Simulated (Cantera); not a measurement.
Reactions in the system Cl-N-O-Ti

Standard-state values (1 bar) from the NASA 1993 polynomials, evaluated with Cantera. Values are per mole of reaction as written; species without (g) are pure solids or liquids, kept so even where they would boil at 1 bar.

4 Ti2O3 + 3 TiOCl2(g) = 3 Ti3O5 + 2 TiCl3(g)

```csv
T (K),ΔH° (kJ),ΔS° (J/K),ΔG° (kJ),log10 K
300,-736.3,-251.3,-660.9,115.07
473,-701.4,-172.1,-620.0,68.47
573,-705.5,-180.0,-602.4,54.91
673,-710.5,-188.0,-584.0,45.33
773,-715.5,-194.9,-564.8,38.17
873,-720.1,-200.5,-545.1,32.61
973,-724.0,-204.7,-524.8,28.17
```

3 N2O(g) + 4 TiCl3 + Ti2O3 = 6 NO(g) + 6 TiCl2

```json
[
 {"T (K)": "300", "ΔH° (kJ)": "1617.7", "ΔS° (J/K)": "491.8", "ΔG° (kJ)": "1470.2", "log10 K": "-255.98"},
 {"T (K)": "473", "ΔH° (kJ)": "1613.3", "ΔS° (J/K)": "481.4", "ΔG° (kJ)": "1385.6", "log10 K": "-153.01"},
 {"T (K)": "573", "ΔH° (kJ)": "1610.3", "ΔS° (J/K)": "475.6", "ΔG° (kJ)": "1337.8", "log10 K": "-121.95"},
 {"T (K)": "673", "ΔH° (kJ)": "1607.1", "ΔS° (J/K)": "470.5", "ΔG° (kJ)": "1290.5", "log10 K": "-100.16"},
 {"T (K)": "773", "ΔH° (kJ)": "1604.0", "ΔS° (J/K)": "466.2", "ΔG° (kJ)": "1243.6", "log10 K": "-84.04"},
 {"T (K)": "873", "ΔH° (kJ)": "1601.3", "ΔS° (J/K)": "462.9", "ΔG° (kJ)": "1197.2", "log10 K": "-71.63"},
 {"T (K)": "973", "ΔH° (kJ)": "1598.9", "ΔS° (J/K)": "460.3", "ΔG° (kJ)": "1151.0", "log10 K": "-61.79"}
]
```
